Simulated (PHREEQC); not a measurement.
PHREEQC input (ion-association model, wateq4f.dat):

```
SOLUTION 1
  temp 40
  units mol/kgw
  pH 7 charge
  S(6) 0.0126
  Al 0.0084
  Cl 0.00151
  Na 0.00084
END
```

Output (species under 1e-08 mol/kgw left out):

```
Initial solution 1.

-----------------------------Solution composition------------------------------

	Elements           Molality       Moles

	Al                8.400e-03   8.400e-03
	Cl                1.510e-03   1.510e-03
	Na                8.400e-04   8.400e-04
	S(6)              1.260e-02   1.260e-02

----------------------------Description of solution----------------------------

                                       pH  =   3.339      Charge balance
                                       pe  =   4.000
                        Activity of water  =   1.000
                 Ionic strength (mol/kgw)  =   2.194e-02
                       Mass of water (kg)  =   1.000e+00
                 Total alkalinity (eq/kg)  =  -6.700e-04
                       Temperature (°C)  =  40.00
                  Electrical balance (eq)  =   1.640e-14
 Percent error, 100*(Cat-|An|)/(Cat+|An|)  =   0.00
                               Iterations  =  12
                                  Total H  = 1.110132e+02
                                  Total O  = 5.555667e+01

----------------------------Distribution of species----------------------------

                                               Log       Log       Log    mole V
   Species          Molality    Activity  Molality  Activity     Gamma  cm³/mol

   H+              5.186e-04   4.581e-04    -3.285    -3.339    -0.054      0.00
   H2O             5.551e+01   9.997e-01     1.744    -0.000     0.000     18.16
Al            8.400e-03
   AlSO4+          6.220e-03   5.373e-03    -2.206    -2.270    -0.064     (0)
   Al+3            1.539e-03   5.040e-04    -2.813    -3.298    -0.485     (0)
   Al(SO4)2-       5.888e-04   5.086e-04    -3.230    -3.294    -0.064     (0)
   AlOH+2          4.952e-05   2.814e-05    -4.305    -4.551    -0.246     (0)
   Al(OH)2+        1.835e-06   1.593e-06    -5.736    -5.798    -0.061     (0)
   AlHSO4+2        4.628e-07   2.563e-07    -6.335    -6.591    -0.257     (0)
Cl            1.510e-03
   Cl-             1.510e-03   1.297e-03    -2.821    -2.887    -0.066     (0)
Na            8.400e-04
   Na+             8.273e-04   7.152e-04    -3.082    -3.146    -0.063     (0)
   NaSO4-          1.266e-05   1.099e-05    -4.897    -4.959    -0.061     (0)
S(6)          1.260e-02
   AlSO4+          6.220e-03   5.373e-03    -2.206    -2.270    -0.064     (0)
   SO4-2           4.985e-03   2.801e-03    -2.302    -2.553    -0.250     (0)
   Al(SO4)2-       5.888e-04   5.086e-04    -3.230    -3.294    -0.064     (0)
   HSO4-           2.041e-04   1.763e-04    -3.690    -3.754    -0.064     (0)
   NaSO4-          1.266e-05   1.099e-05    -4.897    -4.959    -0.061     (0)
   AlHSO4+2        4.628e-07   2.563e-07    -6.335    -6.591    -0.257     (0)

------------------------------Saturation indices-------------------------------

  Phase               SI** log IAP   log K(313 K,   1 atm)

  Al(OH)3(a)       -3.15      6.72    9.87  Al(OH)3
  Basaluminite     -5.05     17.65   22.70  Al4(OH)10SO4
  Boehmite         -0.88      6.72    7.59  AlOOH
  Diaspore          0.71      6.72    6.01  AlOOH
  Gibbsite         -0.59      6.72    7.31  Al(OH)3
  H2(g)           -14.68    -17.89   -3.21  H2
  H2O(g)           -1.14     -0.00    1.14  H2O
  Halite           -7.65     -6.03    1.61  NaCl
  Jurbanite         0.72     -2.51   -3.23  AlOHSO4
  Mirabilite       -8.40     -8.84   -0.45  Na2SO4:10H2O
  O2(g)           -49.01    -51.99   -2.98  O2
  Thenardite       -8.64     -8.84   -0.20  Na2SO4

**For a gas, SI = log10(fugacity). Fugacity = pressure * phi / 1 atm.
  For ideal gases, phi = 1.
```

No solid was allowed to form. Complexes and solids missing from the database can't appear. Away from 25 °C the constants follow the database's enthalpies or fits; those with neither stay at their 25 °C values. Rows of some solids may be left out of the saturation table. The pe isn't typed and stays at its default of 4, so the indices of metals, sulfur and redox gases mean little. Solids whose constants lack an enthalpy keep their 25 °C log K in the table.
